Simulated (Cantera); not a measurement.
Cantera with NASA thermochemical tables; ideal gases at 1 bar, condensed phases pure. Values are per mole of reaction as written; species without (g) are pure solids or liquids, kept so even where they would boil at 1 bar. TiO, NbO: taken at fixed stoichiometry.

Problem. Between 2023 and 2823 K, where is each reaction favourable under standard conditions?
- Nb + O₂(g) → NbO₂
- 2 Nb + O₂(g) → 2 NbO
- 2 Si + O₂(g) → 2 SiO(g)

Solution. 
- Nb + O₂(g) → NbO₂: ΔG° is -449 kJ at 2023 K and -354 kJ at 2823 K; it stays negative (K > 1). ΔH° is -685 kJ and ΔS° -117 J/K at 2823 K.
- 2 Nb + O₂(g) → 2 NbO: ΔG° is -483 kJ at 2023 K and -399 kJ at 2823 K; it stays negative (K > 1). ΔH° is -691 kJ and ΔS° -103 J/K at 2823 K.
- 2 Si + O₂(g) → 2 SiO(g): ΔG° is -515 kJ at 2023 K and -586 kJ at 2823 K; it stays negative (K > 1). ΔH° is -345 kJ and ΔS° 86 J/K at 2823 K.
